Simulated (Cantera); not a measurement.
Input (Python, Cantera) and output of one run.

```python
import numpy as np
import cantera as ct

gas_names = """
    C CCL CCL2 CCL3 CCL4 CH CHCL CHCL3 CH2 CH2CL2 CH3 CH3CL CH4 C2 C2CL2 C2CL4 C2CL6 C2H C2HCL
    C2H2,acetylene C2H2,vinylidene C2H3,vinyl C2H4 C2H5 C2H6 C3 C3H3,propargyl C3H4,allene C3H4,propyne
    C3H4,cyclo- C3H5,allyl C3H6,propylene C3H6,cyclo- C3H7,n-propyl C3H7,i-propyl C3H8 C4 C4H2
    C4H4,1,3-cyclo- C4H6,butadiene C4H6,2-butyne C4H6,cyclo- C4H8,1-butene C4H8,cis2-buten
    C4H8,tr2-butene C4H8,isobutene C4H8,cyclo- C4H9,n-butyl C4H9,i-butyl C4H9,s-butyl C4H9,t-butyl
    C4H10,isobutane C4H10,n-butane C5 C5H6,1,3cyclo- C5H8,cyclo- C5H10,1-pentene C5H10,cyclo-
    C5H11,pentyl C5H11,t-pentyl C5H12,n-pentane C5H12,i-pentane CH3C(CH3)2CH3 C6H2 C6H5,phenyl C6H6
    C6H10,cyclo- C6H12,1-hexene C6H12,cyclo- C6H13,n-hexyl C7H7,benzyl C7H8 C7H14,1-heptene
    C7H15,n-heptyl C7H16,n-heptane C8H8,styrene C8H10,ethylbenz C8H16,1-octene C8H17,n-octyl
    C8H18,isooctane C8H18,n-octane C9H19,n-nonyl C10H8,naphthale C10H21,n-decyl C12H9,o-bipheny
    C12H10,bipheny CL CL2 H HCL H2 Si SiC SiC2 SiC4H12 SiCL SiCL2 SiCL3 SiCL4 SiH SiHCL3 SiH2 SiH2CL2
    SiH3 SiH3CL SiH4 Si2 Si2C Si3
""".split()
cond_names = """
    C(gr) C6H6(L) C7H8(L) C8H18(L),n-octa Si(cr) Si(L) SiC(b)
""".split()


def load(file, names, dense=False):
    # The tables refer to 1 bar. Condensed volumes are neglected.
    table = {s.name: s for s in ct.Species.list_from_file(file)}
    out = []
    for n in names:
        d = dict(table[n].input_data)
        d["thermo"] = dict(d["thermo"], **{"reference-pressure": 1e5})
        if dense:
            d["equation-of-state"] = {"model": "constant-volume", "density": "1e6 g/cm^3"}
        out.append(ct.Species.from_dict(d))
    return out


gas = ct.Solution(thermo="ideal-gas", species=load("nasa_gas.yaml", gas_names))
cond = {s.name: ct.Solution(thermo="fixed-stoichiometry", species=[s], name=s.name)
        for s in load("nasa_condensed.yaml", cond_names, dense=True)}
atoms = {
    'CH3Cl': {'C': 1, 'H': 3, 'CL': 1},
    'Si': {'Si': 1},
    'H2': {'H': 2},
}
top_T = {'C(gr)': 4500, 'SiC(b)': 3050}  # K; cautious upper limits of use, not melting points


def equilibrate(T, P, feed):
    n = {}
    for name, mol in feed.items():
        for a, k in atoms[name].items():
            n[a] = n.get(a, 0.0) + k * mol
    gas.TPX = T, P, n
    mass = sum(n.values()) * gas.mean_molecular_weight
    gas.equilibrate("TP")
    valid = [c for c in cond.values() if c.min_temp <= T <= top_T.get(c.name, c.max_temp)]
    mix = ct.Mixture([(gas, mass / gas.mean_molecular_weight)] + [(c, 0.0) for c in valid])
    mix.T, mix.P = T, P
    mix.equilibrate("TP", solver="vcs", rtol=1e-11, max_steps=5000)
    return mix


results = []
feed = {'CH3Cl': 1, 'Si': 0.1, 'H2': 0.76}  # mol
P = 100000  # Pa
for T in [798, 998, 1198, 1398, 1598, 1798, 1998, 2198, 2398, 2598, 2798, 2998, 3198, 3398]:
    mix = equilibrate(T, P, feed)
    results.append((T, P, feed, dict(zip(mix.species_names, mix.species_moles))))
    x = sorted(zip(gas.X, gas.species_names), reverse=True)
    print(f"T = {T:g} K  P = {P:g} Pa  gas = {mix.phase_moles(0):.4g} mol")
    print("   x: " + "  ".join(f"{s} {v:.3e}" for v, s in x if v > 1e-06))
    print("   condensed (mol): " + ("  ".join(f"{mix.phase(i).name} {mix.phase_moles(i):.4g}"
          for i in range(1, mix.n_phases) if mix.phase_moles(i) > 1e-12) or "none"))
```

Output:

```
T = 798 K  P = 100000 Pa  gas = 2.131 mol
   x: H2 4.229e-01  HCL 2.817e-01  CH4 2.484e-01  SiCL4 4.687e-02  SiHCL3 6.199e-05  C2H6 2.843e-06
   condensed (mol): C(gr) 0.4706
T = 998 K  P = 100000 Pa  gas = 2.545 mol
   x: H2 6.792e-01  HCL 2.365e-01  CH4 4.501e-02  SiCL4 3.850e-02  SiHCL3 7.666e-04  SiCL3 1.577e-05  SiH2CL2 1.642e-06
   condensed (mol): C(gr) 0.8854
T = 1198 K  P = 100000 Pa  gas = 2.639 mol
   x: H2 7.228e-01  HCL 2.310e-01  SiCL4 3.441e-02  CH4 8.378e-03  SiHCL3 2.897e-03  SiCL3 4.931e-04  SiCL2 6.250e-05  SiH2CL2 3.187e-05
   condensed (mol): C(gr) 0.9779
T = 1398 K  P = 100000 Pa  gas = 2.692 mol
   x: H2 6.952e-01  HCL 2.767e-01  SiCL4 1.849e-02  SiHCL3 3.261e-03  SiCL3 2.583e-03  CH4 2.111e-03  SiCL2 1.542e-03  SiH2CL2 8.641e-05  H 3.945e-06  C2H2,acetylene 1.704e-06  CL 1.294e-06  C2H4 1.010e-06
   condensed (mol): C(gr) 0.9642  SiC(b) 0.03011
T = 1598 K  P = 100000 Pa  gas = 2.739 mol
   x: H2 6.613e-01  HCL 3.235e-01  SiCL2 5.689e-03  SiCL4 4.246e-03  SiCL3 3.124e-03  SiHCL3 1.245e-03  CH4 7.200e-04  SiH2CL2 6.094e-05  H 4.329e-05  C2H2,acetylene 1.781e-05  CL 1.676e-05  C2H4 1.336e-06
   condensed (mol): C(gr) 0.9373  SiC(b) 0.06066
T = 1798 K  P = 100000 Pa  gas = 2.753 mol
   x: H2 6.563e-01  HCL 3.270e-01  SiCL2 1.206e-02  SiCL3 2.478e-03  SiCL4 8.249e-04  SiHCL3 4.133e-04  CH4 3.337e-04  H 2.852e-04  C2H2,acetylene 1.132e-04  CL 1.088e-04  SiH2CL2 3.750e-05  CH3 2.934e-06  SiCL 2.603e-06  C2H4 1.763e-06  SiH3CL 1.047e-06
   condensed (mol): C(gr) 0.942  SiC(b) 0.05646
T = 1998 K  P = 100000 Pa  gas = 2.759 mol
   x: H2 6.597e-01  HCL 3.159e-01  SiCL2 1.977e-02  SiCL3 1.779e-03  H 1.303e-03  C2H2,acetylene 5.001e-04  CL 4.648e-04  CH4 1.857e-04  SiCL4 1.846e-04  SiHCL3 1.497e-04  SiCL 2.702e-05  SiH2CL2 2.348e-05  CH3 7.261e-06  SiH2 3.769e-06  Si 2.315e-06  C2H4 2.247e-06  SiH 1.281e-06  SiH3CL 1.160e-06
   condensed (mol): C(gr) 0.9572  SiC(b) 0.03948
T = 2198 K  P = 100000 Pa  gas = 2.766 mol
   x: H2 6.628e-01  HCL 2.997e-01  SiCL2 2.795e-02  H 4.534e-03  C2H2,acetylene 1.680e-03  CL 1.492e-03  SiCL3 1.258e-03  SiCL 1.770e-04  CH4 1.160e-04  SiHCL3 6.091e-05  SiCL4 4.943e-05  Si 3.857e-05  SiH2 2.088e-05  SiH2CL2 1.531e-05  CH3 1.520e-05  SiH 1.395e-05  C2HCL 4.987e-06  SiC2 3.679e-06  C2H4 2.744e-06  Si2C 2.247e-06  C4H2 1.734e-06  SiH3CL 1.237e-06  CL2 1.029e-06
   condensed (mol): C(gr) 0.9721  SiC(b) 0.01814
T = 2398 K  P = 100000 Pa  gas = 2.784 mol
   x: H2 6.581e-01  HCL 2.846e-01  SiCL2 3.357e-02  H 1.278e-02  C2H2,acetylene 4.546e-03  CL 3.942e-03  SiCL3 8.505e-04  SiCL 7.638e-04  Si 3.640e-04  SiH 9.169e-05  SiH2 7.795e-05  CH4 7.725e-05  SiC2 6.943e-05  Si2C 3.603e-05  CH3 2.761e-05  SiHCL3 2.599e-05  C2HCL 1.897e-05  SiCL4 1.493e-05  C4H2 1.292e-05  SiH2CL2 9.650e-06  C2H 5.057e-06  C2H4 3.170e-06  C2H2,vinylidene 2.471e-06  CL2 2.240e-06  Si2 1.410e-06  SiH3CL 1.171e-06  CH2 1.075e-06
   condensed (mol): C(gr) 0.9736
T = 2598 K  P = 100000 Pa  gas = 2.825 mol
   x: H2 6.333e-01  HCL 2.813e-01  H 3.030e-02  SiCL2 2.987e-02  C2H2,acetylene 1.019e-02  CL 9.432e-03  SiCL 1.909e-03  Si 1.684e-03  SiC2 5.725e-04  SiCL3 4.908e-04  SiH 3.068e-04  Si2C 1.798e-04  SiH2 1.594e-04  C4H2 6.794e-05  C2HCL 6.045e-05  CH4 5.171e-05  CH3 4.347e-05  C2H 4.274e-05  C2H2,vinylidene 1.092e-05  SiHCL3 1.004e-05  Si2 9.053e-06  SiH2CL2 4.860e-06  CL2 4.771e-06  SiCL4 4.596e-06  CH2 4.429e-06  C2H4 3.359e-06  C3 2.152e-06  C3H3,propargyl 1.877e-06  C2H3,vinyl 1.665e-06  SiC 1.244e-06
   condensed (mol): C(gr) 0.9369
T = 2798 K  P = 100000 Pa  gas = 2.909 mol
   x: H2 5.869e-01  HCL 2.763e-01  H 6.225e-02  SiCL2 2.151e-02  CL 2.023e-02  C2H2,acetylene 1.945e-02  Si 4.852e-03  SiCL 3.283e-03  SiC2 2.687e-03  SiH 6.542e-04  Si2C 4.269e-04  C4H2 2.683e-04  C2H 2.595e-04  SiCL3 2.483e-04  SiH2 2.184e-04  C2HCL 1.614e-04  CH3 6.001e-05  C2H2,vinylidene 3.715e-05  CH4 3.386e-05  C3 3.081e-05  Si2 2.672e-05  CH2 1.423e-05  CL2 9.393e-06  SiC 8.538e-06  C 6.447e-06  C3H3,propargyl 4.983e-06  C6H2 3.910e-06  C2H3,vinyl 3.771e-06  SiHCL3 3.536e-06  C2H4 3.238e-06  CH 3.170e-06  C2 3.007e-06  SiH2CL2 2.074e-06  SiCL4 1.381e-06
   condensed (mol): C(gr) 0.8634
T = 2998 K  P = 100000 Pa  gas = 3.051 mol
   x: H2 5.185e-01  HCL 2.621e-01  H 1.130e-01  CL 3.890e-02  C2H2,acetylene 3.207e-02  SiCL2 1.121e-02  Si 8.560e-03  SiC2 7.192e-03  SiCL 3.667e-03  C2H 1.198e-03  SiH 8.627e-04  C4H2 8.276e-04  Si2C 4.476e-04  C2HCL 3.632e-04  C3 3.054e-04  SiH2 1.908e-04  C2H2,vinylidene 1.007e-04  SiCL3 9.481e-05  CH3 7.260e-05  C 4.973e-05  CH2 3.677e-05  Si2 3.390e-05  SiC 3.181e-05  C2 3.101e-05  C6H2 2.266e-05  CH4 2.102e-05  CL2 1.664e-05  CH 1.613e-05  C3H3,propargyl 1.060e-05  C2H3,vinyl 7.002e-06  C5 5.556e-06  CHCL 2.832e-06  C2H4 2.793e-06  CCL 2.682e-06  C4 1.026e-06
   condensed (mol): C(gr) 0.7344
T = 3198 K  P = 100000 Pa  gas = 3.263 mol
   x: H2 4.340e-01  HCL 2.292e-01  H 1.841e-01  CL 6.547e-02  C2H2,acetylene 4.624e-02  SiC2 1.218e-02  Si 1.012e-02  C2H 4.393e-03  SiCL2 4.097e-03  SiCL 2.752e-03  C3 2.248e-03  C4H2 2.057e-03  SiH 7.622e-04  C2HCL 6.745e-04  C 2.964e-04  Si2C 2.408e-04  C2 2.375e-04  C2H2,vinylidene 2.233e-04  SiH2 1.137e-04  C6H2 9.755e-05  CH2 7.847e-05  CH3 7.712e-05  C5 7.220e-05  SiC 7.201e-05  CH 6.458e-05  SiCL3 2.511e-05  CL2 2.474e-05  Si2 2.156e-05  C3H3,propargyl 1.842e-05  C4 1.294e-05  CH4 1.212e-05  CCL 1.115e-05  C2H3,vinyl 1.081e-05  CHCL 6.649e-06  C2H4 2.133e-06  C2CL2 1.811e-06
   condensed (mol): C(gr) 0.5275
T = 3398 K  P = 100000 Pa  gas = 3.59 mol
   x: H2 3.353e-01  H 2.695e-01  HCL 1.782e-01  CL 9.544e-02  C2H2,acetylene 5.763e-02  SiC2 1.513e-02  C2H 1.310e-02  C3 1.296e-02  Si 9.196e-03  C4H2 4.130e-03  SiCL 1.539e-03  C 1.428e-03  C2 1.423e-03  SiCL2 1.118e-03  C2HCL 1.016e-03  C5 6.867e-04  SiH 5.088e-04  C2H2,vinylidene 4.059e-04  C6H2 3.175e-04  CH 2.085e-04  CH2 1.381e-04  C4 1.204e-04  SiC 1.157e-04  Si2C 8.549e-05  CH3 6.980e-05  SiH2 5.096e-05  CCL 3.594e-05  CL2 2.977e-05  C3H3,propargyl 2.568e-05  C2H3,vinyl 1.359e-05  CHCL 1.235e-05  Si2 8.879e-06  CH4 6.124e-06  SiCL3 4.756e-06  C2CL2 3.419e-06  C2H4 1.374e-06
   condensed (mol): C(gr) 0.1354
```

These are equilibrium values from Cantera (NASA tables, ideal gas, pure condensed phases), not measurements of a reactor. The tables' values for SiCl, SiCl3, CCl are old estimates; treat these amounts as uncertain. Gases not in the tables: Si2H6 and higher silanes.
